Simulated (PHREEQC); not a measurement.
PHREEQC input (ion-association model, wateq4f.dat):

```
SOLUTION 1
  temp 25
  units mol/kgw
  pH 7 charge
  N(5) 0.000108
  Ni 5.4e-05
  Cl 2.1e-05
END
```

Output:

```
Initial solution 1.

-----------------------------Solution composition------------------------------

	Elements           Molality       Moles

	Cl                2.100e-05   2.100e-05
	N(5)              1.080e-04   1.080e-04
	Ni                5.400e-05   5.400e-05

----------------------------Description of solution----------------------------

                                       pH  =   4.684      Charge balance
                                       pe  =   4.000
                        Activity of water  =   1.000
                 Ionic strength (mol/kgw)  =   1.830e-04
                       Mass of water (kg)  =   1.000e+00
                 Total alkalinity (eq/kg)  =  -2.100e-05
                       Temperature (°C)  =  25.00
                  Electrical balance (eq)  =   8.181e-18
 Percent error, 100*(Cat-|An|)/(Cat+|An|)  =   0.00
                               Iterations  =   6
                                  Total H  = 1.110125e+02
                                  Total O  = 5.550654e+01

----------------------------Distribution of species----------------------------

                                               Log       Log       Log    mole V
   Species          Molality    Activity  Molality  Activity     Gamma  cm³/mol

   H+              2.100e-05   2.068e-05    -4.678    -4.684    -0.007      0.00
   OH-             4.917e-10   4.840e-10    -9.308    -9.315    -0.007     (0)
   H2O             5.551e+01   1.000e+00     1.744    -0.000     0.000     18.07
Cl            2.100e-05
   Cl-             2.100e-05   2.067e-05    -4.678    -4.685    -0.007     (0)
   NiCl+           2.675e-09   2.634e-09    -8.573    -8.579    -0.007     (0)
   NiCl2           1.977e-13   1.977e-13   -12.704   -12.704     0.000     (0)
H(0)          6.056e-21
   H2              3.028e-21   3.028e-21   -20.519   -20.519     0.000     (0)
N(5)          1.080e-04
   NO3-            1.080e-04   1.063e-04    -3.967    -3.973    -0.007     (0)
Ni            5.400e-05
   Ni+2            5.400e-05   5.073e-05    -4.268    -4.295    -0.027     (0)
   NiCl+           2.675e-09   2.634e-09    -8.573    -8.579    -0.007     (0)
   NiOH+           3.439e-10   3.386e-10    -9.464    -9.470    -0.007     (0)
   NiCl2           1.977e-13   1.977e-13   -12.704   -12.704     0.000     (0)
   Ni(OH)2         1.186e-14   1.186e-14   -13.926   -13.926     0.000     (0)
   Ni(OH)3-        5.824e-21   5.734e-21   -20.235   -20.242    -0.007     (0)
O(0)          0.000e+00
   O2              0.000e+00   0.000e+00   -51.342   -51.342     0.000     (0)

------------------------------Saturation indices-------------------------------

  Phase               SI** log IAP   log K(298 K,   1 atm)

  Bunsenite        -7.38      5.07   12.45  NiO
  H2(g)           -17.37    -20.52   -3.15  H2
  H2O(g)           -1.51     -0.00    1.51  H2O
  Ni(OH)2          -5.73      5.07   10.80  Ni(OH)2
  O2(g)           -48.45    -51.34   -2.89  O2

**For a gas, SI = log10(fugacity). Fugacity = pressure * phi / 1 atm.
  For ideal gases, phi = 1.
```

No solid was allowed to form. Rows of some solids may be left out of the saturation table. The pe isn't typed and stays at its default of 4, so the indices of metals, sulfur and redox gases mean little.
